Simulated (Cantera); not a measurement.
Feed: 1 mol Si, a varied amount of CO₂, 340 mol N₂, at 128 Torr.

Method: chemical equilibrium by Gibbs-energy minimisation in Cantera with the NASA 1993 tables (ideal gas, pure condensed phases). Candidate condensed phases: C, Si, SiC, SiO₂, Si₂N₂O, Si₃N₄; 34 gas species. Mutual solubility and eutectic melting of coexisting phases are not modelled. The tables hold silica as quartz up to 1696 K and as liquid above; real silica turns to tridymite and cristobalite and melts near 1996 K. Equilibrium is a limit: real reactors are often held back by kinetics, nucleation or transport.

What condenses at these points (T in K, n(CO₂) in mol): (1798, 1.3); (1773, 0.062); (1748, 0.062); (1648, 2); (1748, 0.54); (1673, 0.84); (1798, 0.35); (1673, 0.04)?


```json
[
 {"T (K)": "1798", "n(CO₂) in mol": "1.3", "condensed phases": "SiO₂", "Si condensed (%)": "29.8"},
 {"T (K)": "1773", "n(CO₂) in mol": "0.062", "condensed phases": "Si₃N₄", "Si condensed (%)": "93.7"},
 {"T (K)": "1748", "n(CO₂) in mol": "0.062", "condensed phases": "Si₃N₄", "Si condensed (%)": "93.8"},
 {"T (K)": "1648", "n(CO₂) in mol": "2", "condensed phases": "SiO₂", "Si condensed (%)": "99.0"},
 {"T (K)": "1748", "n(CO₂) in mol": "0.54", "condensed phases": "Si₂N₂O", "Si condensed (%)": "91.9"},
 {"T (K)": "1673", "n(CO₂) in mol": "0.84", "condensed phases": "SiO₂ + Si₂N₂O", "Si condensed (%)": "49.1"},
 {"T (K)": "1798", "n(CO₂) in mol": "0.35", "condensed phases": "Si₂N₂O + Si₃N₄", "Si condensed (%)": "76.4"},
 {"T (K)": "1673", "n(CO₂) in mol": "0.04", "condensed phases": "Si₂N₂O + Si₃N₄", "Si condensed (%)": "98.7"}
]
```
